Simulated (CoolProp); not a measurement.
A single-stage vapour-compression cycle with isopentane: evaporating at 314.15 K (dew point), condensing at 372.15 K (bubble point), superheat 2 K, subcooling 8 K, compressor efficiency 0.7, no pressure losses. Each further row changes one setting.

Computed with CoolProp (reference Helmholtz-energy equation of state, Lemmon 2006). It is a short technical equation, of lower accuracy than the large ones.

```json
[
 {"case": "as stated", "cooling COP": "2.91", "pressure ratio": "4.52", "discharge temperature (K)": "372.1", "refrigerating effect (kJ/kg)": "211", "volumetric capacity (kJ/m³)": "960"},
 {"case": "evaporating temperature 319.15 K", "cooling COP": "3.34", "pressure ratio": "…", "discharge temperature (K)": "372.1", "refrigerating effect (kJ/kg)": "218", "volumetric capacity (kJ/m³)": "…"},
 {"case": "condensing temperature 367.15 K", "cooling COP": "…", "pressure ratio": "…", "discharge temperature (K)": "367.2", "refrigerating effect (kJ/kg)": "224", "volumetric capacity (kJ/m³)": "1020"},
 {"case": "subcooling 13 K", "cooling COP": "3.10", "pressure ratio": "4.52", "discharge temperature (K)": "372.1", "refrigerating effect (kJ/kg)": "224", "volumetric capacity (kJ/m³)": "1020"},
 {"case": "superheat 12 K", "cooling COP": "…", "pressure ratio": "4.52", "discharge temperature (K)": "…", "refrigerating effect (kJ/kg)": "229", "volumetric capacity (kJ/m³)": "1000"},
 {"case": "compressor efficiency 0.6", "cooling COP": "2.50", "pressure ratio": "4.52", "discharge temperature (K)": "372.1", "refrigerating effect (kJ/kg)": "211", "volumetric capacity (kJ/m³)": "960"}
]
```

Task: What belongs in the gaps?

Result: 
- evaporating temperature 319.15 K, pressure ratio: 3.87
- evaporating temperature 319.15 K, volumetric capacity (kJ/m³): 1150
- condensing temperature 367.15 K, cooling COP: 3.32
- condensing temperature 367.15 K, pressure ratio: 4.05
- superheat 12 K, cooling COP: 2.99
- superheat 12 K, discharge temperature (K): 375.6

The compression ends wet for: as stated; evaporating temperature 319.15 K; condensing temperature 367.15 K; subcooling 13 K; compressor efficiency 0.6.
